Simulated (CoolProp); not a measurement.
A single-stage vapour-compression cycle with the fluid: evaporating at 216.15 K (dew point), condensing at 253.15 K (bubble point), superheat 0 K, subcooling 5 K, compressor efficiency 0.7, no pressure losses. The same conditions are run with several fluids, on thermodynamics alone (safety and materials aside).

Computed with CoolProp (reference Helmholtz-energy equation of state of each fluid (R507A: Lemmon 2003; R1234yf: Lemmon 2022; C2F6 (R116): Lemmon 2006; CH3F (R41): Lemmon 2006; dimethyl ether: Wu 2011; nitrous oxide: Lemmon 2006)). Blends and air are pseudo-pure fits.

### Question
Rank R507A, R1234yf, C2F6 (R116), CH3F (R41), dimethyl ether, nitrous oxide by cooling COP, highest first.

### Answer
dimethyl ether (3.70), R1234yf (3.66), R507A (3.63), CH3F (R41) (3.48), nitrous oxide (3.42), C2F6 (R116) (3.24)

```json
[
 {"fluid": "R507A", "pressure ratio": "5.23", "discharge temperature (K)": "279.3", "refrigerating effect (kJ/kg)": "163", "volumetric capacity (kJ/m³)": "558"},
 {"fluid": "R1234yf", "pressure ratio": "6.00", "discharge temperature (K)": "273.6", "refrigerating effect (kJ/kg)": "157", "volumetric capacity (kJ/m³)": "254"},
 {"fluid": "C2F6 (R116)", "pressure ratio": "3.77", "discharge temperature (K)": "260.4", "refrigerating effect (kJ/kg)": "73.0", "volumetric capacity (kJ/m³)": "1710"},
 {"fluid": "CH3F (R41)", "pressure ratio": "3.94", "discharge temperature (K)": "322.5", "refrigerating effect (kJ/kg)": "385", "volumetric capacity (kJ/m³)": "2300"},
 {"fluid": "dimethyl ether", "pressure ratio": "6.37", "discharge temperature (K)": "305.2", "refrigerating effect (kJ/kg)": "430", "volumetric capacity (kJ/m³)": "217"},
 {"fluid": "nitrous oxide", "pressure ratio": "3.68", "discharge temperature (K)": "318.6", "refrigerating effect (kJ/kg)": "276", "volumetric capacity (kJ/m³)": "3590"}
]
```
